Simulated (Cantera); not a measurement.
Standard-state values (1 bar) from the NASA 1993 polynomials, evaluated with Cantera. Values are per mole of reaction as written; species without (g) are pure solids or liquids, kept so even where they would boil at 1 bar. TiC: taken at fixed stoichiometry.

**Question.** Between 300 and 1273 K, where is each reaction favourable under standard conditions?
- 3 TiCl₄(g) + TiC → CCl₄(g) + 4 TiCl₂

**Answer.** 
- 3 TiCl₄(g) + TiC → CCl₄(g) + 4 TiCl₂: ΔG° is 445 kJ at 300 K and 818 kJ at 1273 K; it stays positive (K < 1). ΔH° is 379 kJ and ΔS° -345 J/K at 1273 K.
